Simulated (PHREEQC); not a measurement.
0.011 g of hydrous ferric oxide (600 m²/g; 0.2 weak and 0.005 strong sites per Fe, Dzombak-Morel constants, diffuse double layer) in 1 kg of water with 0.1 mol/kgw of an inert sodium salt and 1.7e-06 mol H3BO3 and 7.3e-06 mol CdCl2, at 25 °C; the pH is set by adding NaOH or the inert anion's acid. Oxygen alone is held at its pressure in air (log pO2 = -0.68). No CO2 enters from the air. Precipitation was switched off in this run.

Base run: PHREEQC, ion-association model, wateq4f.dat. Each further column changes one thing. The table gives Cd sorbed (%).

```json
[
 {"pH": "4", "base": "0.0", "no electrostatic term (-no_edl)": "0.0", "background salt from 0.1 to 0.01 mol/kgw": "0.0", "oxide from 0.011 to 0.055 g/kgw": "0.0"},
 {"pH": "4.67", "base": "0.0", "no electrostatic term (-no_edl)": "0.0", "background salt from 0.1 to 0.01 mol/kgw": "0.0", "oxide from 0.011 to 0.055 g/kgw": "0.0"},
 {"pH": "5.33", "base": "0.1", "no electrostatic term (-no_edl)": "0.2", "background salt from 0.1 to 0.01 mol/kgw": "0.1", "oxide from 0.011 to 0.055 g/kgw": "0.4"},
 {"pH": "6", "base": "1.0", "no electrostatic term (-no_edl)": "2.4", "background salt from 0.1 to 0.01 mol/kgw": "1.1", "oxide from 0.011 to 0.055 g/kgw": "4.9"},
 {"pH": "6.67", "base": "5.7", "no electrostatic term (-no_edl)": "8.3", "background salt from 0.1 to 0.01 mol/kgw": "6.1", "oxide from 0.011 to 0.055 g/kgw": "26.0"},
 {"pH": "7.33", "base": "11.5", "no electrostatic term (-no_edl)": "18.3", "background salt from 0.1 to 0.01 mol/kgw": "…", "oxide from 0.011 to 0.055 g/kgw": "49.4"},
 {"pH": "8", "base": "35.9", "no electrostatic term (-no_edl)": "47.9", "background salt from 0.1 to 0.01 mol/kgw": "42.9", "oxide from 0.011 to 0.055 g/kgw": "…"},
 {"pH": "8.67", "base": "77.0", "no electrostatic term (-no_edl)": "74.8", "background salt from 0.1 to 0.01 mol/kgw": "83.4", "oxide from 0.011 to 0.055 g/kgw": "98.7"},
 {"pH": "9.33", "base": "96.3", "no electrostatic term (-no_edl)": "84.4", "background salt from 0.1 to 0.01 mol/kgw": "98.1", "oxide from 0.011 to 0.055 g/kgw": "99.9"},
 {"pH": "10", "base": "99.5", "no electrostatic term (-no_edl)": "…", "background salt from 0.1 to 0.01 mol/kgw": "…", "oxide from 0.011 to 0.055 g/kgw": "100.0"},
 {"pH": "10.67", "base": "99.7", "no electrostatic term (-no_edl)": "59.4", "background salt from 0.1 to 0.01 mol/kgw": "99.9", "oxide from 0.011 to 0.055 g/kgw": "100.0"},
 {"pH": "11.33", "base": "99.3", "no electrostatic term (-no_edl)": "17.4", "background salt from 0.1 to 0.01 mol/kgw": "99.9", "oxide from 0.011 to 0.055 g/kgw": "100.0"},
 {"pH": "12", "base": "94.2", "no electrostatic term (-no_edl)": "…", "background salt from 0.1 to 0.01 mol/kgw": "99.3", "oxide from 0.011 to 0.055 g/kgw": "99.9"}
]
```

Q: Fill in the missing entries.

A: 
- 7.33, background salt from 0.1 to 0.01 mol/kgw: 12.8
- 8, oxide from 0.011 to 0.055 g/kgw: 84.9
- 10, no electrostatic term (-no_edl): 83.2
- 10, background salt from 0.1 to 0.01 mol/kgw: 99.8
- 12, no electrostatic term (-no_edl): 7.0

In at least one series the solution becomes supersaturated in solids that the run did not let form, among them Cd(OH)2.
